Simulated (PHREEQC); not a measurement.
PHREEQC input (ion-association model, wateq4f.dat):

```
SOLUTION 1
  temp 25
  units mol/kgw
  pH 7 charge
  I 0.25
  C(4) 1 CO2(g) -2
END
```

Output (species under 1e-10 mol/kgw left out):

```
Initial solution 1.

-----------------------------Solution composition------------------------------

	Elements           Molality       Moles

	C(4)              3.214e-04   3.214e-04  Equilibrium with CO2(g)
	I                 2.500e-01   2.500e-01

----------------------------Description of solution----------------------------

                                       pH  =   0.705      Charge balance
                                       pe  =   4.000
                        Activity of water  =   0.991
                 Ionic strength (mol/kgw)  =   2.500e-01
                       Mass of water (kg)  =   1.000e+00
                 Total alkalinity (eq/kg)  =  -2.500e-01
                       Total CO2 (mol/kg)  =   3.214e-04
                       Temperature (°C)  =  25.00
                  Electrical balance (eq)  =   7.748e-10
 Percent error, 100*(Cat-|An|)/(Cat+|An|)  =   0.00
                               Iterations  =  15
                                  Total H  = 1.112624e+02
                                  Total O  = 5.550686e+01

----------------------------Distribution of species----------------------------

                                               Log       Log       Log    mole V
   Species          Molality    Activity  Molality  Activity     Gamma  cm³/mol

   H+              2.500e-01   1.973e-01    -0.602    -0.705    -0.103      0.00
   H2O             5.551e+01   9.915e-01     1.744    -0.004     0.000     18.07
C(4)          3.214e-04
   CO2             3.214e-04   3.405e-04    -3.493    -3.468     0.025     (0)
   HCO3-           1.039e-09   7.611e-10    -8.983    -9.119    -0.135     (0)
I             2.500e-01
   I-              2.500e-01   1.846e-01    -0.602    -0.734    -0.132     (0)

------------------------------Saturation indices-------------------------------

  Phase               SI** log IAP   log K(298 K,   1 atm)

  CO2(g)           -2.00     -3.47   -1.47  CO2
  H2(g)            -9.41    -12.56   -3.15  H2
  H2O(g)           -1.51     -0.00    1.51  H2O
  O2(g)           -64.38    -67.27   -2.89  O2

**For a gas, SI = log10(fugacity). Fugacity = pressure * phi / 1 atm.
  For ideal gases, phi = 1.
```

No solid was allowed to form. Rows of some solids may be left out of the saturation table. The pe isn't typed and stays at its default of 4, so the indices of metals, sulfur and redox gases mean little.
